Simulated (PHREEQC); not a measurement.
PHREEQC input (ion-association model, phreeqc.dat):

```
SOLUTION 1
  temp 25
  units mol/kgw
  pH 7 charge
  P 0.14
  Na 0.194
  N(-3) 0.036
  Cl 0.054
  C(4) 1 CO2(g) -2
END
```

Output (species under 1e-08 mol/kgw left out):

```
Initial solution 1.

-----------------------------Solution composition------------------------------

	Elements           Molality       Moles

	C(4)              7.229e-04   7.229e-04  Equilibrium with CO2(g)
	Cl                5.400e-02   5.400e-02
	N(-3)             3.600e-02   3.600e-02
	Na                1.940e-01   1.940e-01
	P                 1.400e-01   1.400e-01

----------------------------Description of solution----------------------------

                                       pH  =   6.268      Charge balance
                                       pe  =   4.000
    Specific Conductance (µS/cm,  25°C)  = 17089
                        Density (g/cm³)  =   1.01203
                               Volume (L)  =   1.00847
                        Activity of water  =   0.993
                 Ionic strength (mol/kgw)  =   2.590e-01
                       Mass of water (kg)  =   1.000e+00
                 Total alkalinity (eq/kg)  =   3.600e-02
                       Total CO2 (mol/kg)  =   7.229e-04
                       Temperature (°C)  =  25.00
                  Electrical balance (eq)  =  -1.701e-12
 Percent error, 100*(Cat-|An|)/(Cat+|An|)  =  -0.00
                               Iterations  =  11
                                  Total H  = 1.114012e+02
                                  Total O  = 5.606806e+01

----------------------------Distribution of species----------------------------

                                               Log       Log       Log    mole V
   Species          Molality    Activity  Molality  Activity     Gamma  cm³/mol

   H+              6.846e-07   5.393e-07    -6.165    -6.268    -0.104      0.00
   OH-             2.717e-08   1.864e-08    -7.566    -7.730    -0.164     -3.38
   H2O             5.551e+01   9.928e-01     1.744    -0.003     0.000     18.07
C(4)          7.229e-04
   HCO3-           3.815e-04   2.786e-04    -3.419    -3.555    -0.136     25.73
   CO2             3.206e-04   3.403e-04    -3.494    -3.468     0.026     34.43
   NaHCO3          2.072e-05   2.199e-05    -4.684    -4.658     0.026      1.80
   NaCO3-          8.591e-08   6.333e-08    -7.066    -7.198    -0.132      0.63
   CO3-2           8.512e-08   2.423e-08    -7.070    -7.616    -0.546     -3.35
Cl            5.400e-02
   Cl-             5.400e-02   3.761e-02    -1.268    -1.425    -0.157     18.51
N(-3)         3.600e-02
   NH4+            3.598e-02   2.360e-02    -1.444    -1.627    -0.183     18.28
   NH3             2.350e-05   2.494e-05    -4.629    -4.603     0.026     24.42
Na            1.940e-01
   Na+             1.907e-01   1.404e-01    -0.720    -0.853    -0.133     -0.86
   NaHPO4-         3.290e-03   2.403e-03    -2.483    -2.619    -0.136     52.04
   NaHCO3          2.072e-05   2.199e-05    -4.684    -4.658     0.026      1.80
   NaCO3-          8.591e-08   6.333e-08    -7.066    -7.198    -0.132      0.63
P             1.400e-01
   H2PO4-          1.044e-01   7.627e-02    -0.981    -1.118    -0.136     33.95
   HPO4-2          3.229e-02   8.781e-03    -1.491    -2.056    -0.566      8.51
   NaHPO4-         3.290e-03   2.403e-03    -2.483    -2.619    -0.136     52.04
   H3PO4           5.705e-06   6.055e-06    -5.244    -5.218     0.026     47.41
   PO4-3           1.843e-07   7.341e-09    -6.734    -8.134    -1.400    -19.44

------------------------------Saturation indices-------------------------------

  Phase               SI** log IAP   log K(298 K,   1 atm)

  CO2(g)           -2.00     -3.47   -1.47  CO2	 Pressure   0.0 atm, phi 1.000
  H2(g)           -20.59    -23.69   -3.10  H2
  H2O(g)           -1.51     -0.00    1.50  H2O
  Halite           -3.85     -2.28    1.57  NaCl
  NH3(g)           -6.40     -4.60    1.80  NH3
  O2(g)           -42.12    -45.01   -2.89  O2

**For a gas, SI = log10(fugacity). Fugacity = pressure * phi / 1 atm.
  For ideal gases, phi = 1.
```

No solid was allowed to form. Rows of some solids may be left out of the saturation table. The pe isn't typed and stays at its default of 4, so the indices of metals, sulfur and redox gases mean little.
